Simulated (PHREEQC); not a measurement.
Part of a PHREEQC output (ion-association model, phreeqc.dat) (species under 1e-09 mol/kgw left out):

```
Initial solution 1.

-----------------------------Solution composition------------------------------

	Elements           Molality       Moles

	Al                5.000e-04   5.000e-04
	Cl                2.500e-03   2.500e-03

----------------------------Description of solution----------------------------

                                       pH  =   3.020      Charge balance
                                       pe  =   4.000
    Specific Conductance (µS/cm,  50°C)  = 975
                        Density (g/cm³)  =   0.98811
                               Volume (L)  =   1.01214
                        Activity of water  =   1.000
                 Ionic strength (mol/kgw)  =   3.963e-03
                       Mass of water (kg)  =   1.000e+00
                 Total alkalinity (eq/kg)  =  -1.000e-03
                       Temperature (°C)  =  50.00
                  Electrical balance (eq)  =   6.822e-15
 Percent error, 100*(Cat-|An|)/(Cat+|An|)  =   0.00
                               Iterations  =  11
                                  Total H  = 1.110135e+02
                                  Total O  = 5.550624e+01

----------------------------Distribution of species----------------------------

                                               Log       Log       Log    mole V
   Species          Molality    Activity  Molality  Activity     Gamma  cm³/mol

   H+              1.019e-03   9.545e-04    -2.992    -3.020    -0.028      0.00
   H2O             5.551e+01   9.999e-01     1.744    -0.000     0.000     18.23
Al            5.000e-04
   Al+3            4.820e-04   2.680e-04    -3.317    -3.572    -0.255    -43.88
   AlOH+2          1.729e-05   1.308e-05    -4.762    -4.883    -0.121    -28.66
   Al(OH)2+        7.561e-07   7.052e-07    -6.121    -6.152    -0.030     (0)
Cl            2.500e-03
   Cl-             2.500e-03   2.327e-03    -2.602    -2.633    -0.031     18.27

------------------------------Saturation indices-------------------------------

  Phase               SI** log IAP   log K(323 K,   1 atm)

  Al(OH)3(a)       -3.81      5.49    9.30  Al(OH)3
  Gibbsite         -1.33      5.49    6.82  Al(OH)3
  H2(g)           -14.15    -17.29   -3.14  H2
  H2O(g)           -0.92     -0.00    0.92  H2O
  O2(g)           -47.33    -50.36   -3.03  O2

**For a gas, SI = log10(fugacity). Fugacity = pressure * phi / 1 atm.
  For ideal gases, phi = 1.
```

Q: What share of the Al does its main species hold, and what mean charge does dissolved Al carry?

A: Al+3 holds 96 % of the Al; over all its species the charge per Al is 2.96.

This is a speciation only: nothing precipitates in the calculation. Complexes and solids missing from the database can't appear. Away from 25 °C the constants follow the database's enthalpies or fits; those with neither stay at their 25 °C values. Rows of some solids may be left out of the saturation table. The pe isn't typed and stays at its default of 4, so the indices of metals, sulfur and redox gases mean little. Solids whose constants lack an enthalpy keep their 25 °C log K in the table.
